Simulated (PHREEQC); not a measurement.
PHREEQC input (ion-association model, wateq4f.dat):

```
SOLUTION 1
  temp 57
  units mmol/kgw
  pH 7 charge
  S(6) 1.1
  Na 3.82
  F 2.3
  Cl 0.42
END
```

Output:

```
Initial solution 1.

-----------------------------Solution composition------------------------------

	Elements           Molality       Moles

	Cl                4.200e-04   4.200e-04
	F                 2.300e-03   2.300e-03
	Na                3.820e-03   3.820e-03
	S(6)              1.100e-03   1.100e-03

----------------------------Description of solution----------------------------

                                       pH  =   3.658      Charge balance
                                       pe  =   4.000
                        Activity of water  =   1.000
                 Ionic strength (mol/kgw)  =   5.081e-03
                       Mass of water (kg)  =   1.000e+00
                 Total alkalinity (eq/kg)  =  -1.100e-03
                       Temperature (°C)  =  57.00
                  Electrical balance (eq)  =   2.398e-16
 Percent error, 100*(Cat-|An|)/(Cat+|An|)  =   0.00
                               Iterations  =   8
                                  Total H  = 1.110135e+02
                                  Total O  = 5.551062e+01

----------------------------Distribution of species----------------------------

                                               Log       Log       Log    mole V
   Species          Molality    Activity  Molality  Activity     Gamma  cm³/mol

   H+              2.365e-04   2.198e-04    -3.626    -3.658    -0.032      0.00
   OH-             3.899e-10   3.592e-10    -9.409    -9.445    -0.036     (0)
   H2O             5.551e+01   9.999e-01     1.744    -0.000     0.000     18.30
Cl            4.200e-04
   Cl-             4.200e-04   3.869e-04    -3.377    -3.412    -0.036     (0)
F             2.300e-03
   F-              1.467e-03   1.351e-03    -2.834    -2.869    -0.036     (0)
   HF              8.190e-04   8.199e-04    -3.087    -3.086     0.001     (0)
   HF2-            5.275e-06   4.859e-06    -5.278    -5.313    -0.036     (0)
   NaF             2.723e-06   2.726e-06    -5.565    -5.564     0.001     (0)
   H2F2            5.160e-07   5.166e-07    -6.287    -6.287     0.001     (0)
H(0)          5.122e-19
   H2              2.561e-19   2.564e-19   -18.592   -18.591     0.001     (0)
Na            3.820e-03
   Na+             3.800e-03   3.506e-03    -2.420    -2.455    -0.035     (0)
   NaSO4-          1.734e-05   1.603e-05    -4.761    -4.795    -0.034     (0)
   NaF             2.723e-06   2.726e-06    -5.565    -5.564     0.001     (0)
O(0)          0.000e+00
   O2              0.000e+00   0.000e+00   -45.872   -45.872     0.001     (0)
S(6)          1.100e-03
   SO4-2           1.044e-03   7.594e-04    -2.981    -3.120    -0.138     (0)
   HSO4-           3.823e-05   3.528e-05    -4.418    -4.452    -0.035     (0)
   NaSO4-          1.734e-05   1.603e-05    -4.761    -4.795    -0.034     (0)

------------------------------Saturation indices-------------------------------

  Phase               SI** log IAP   log K(330 K,   1 atm)

  H2(g)           -15.32    -18.59   -3.27  H2
  H2O(g)           -0.76     -0.00    0.76  H2O
  Halite           -7.51     -5.87    1.65  NaCl
  Mirabilite       -8.27     -8.03    0.23  Na2SO4:10H2O
  O2(g)           -42.82    -45.87   -3.06  O2
  Thenardite       -7.81     -8.03   -0.22  Na2SO4

**For a gas, SI = log10(fugacity). Fugacity = pressure * phi / 1 atm.
  For ideal gases, phi = 1.
```

Precipitation was switched off in this run. Away from 25 °C the constants follow the database's enthalpies or fits; those with neither stay at their 25 °C values. Rows of some solids may be left out of the saturation table. The pe isn't typed and stays at its default of 4, so the indices of metals, sulfur and redox gases mean little. Solids whose constants lack an enthalpy keep their 25 °C log K in the table.
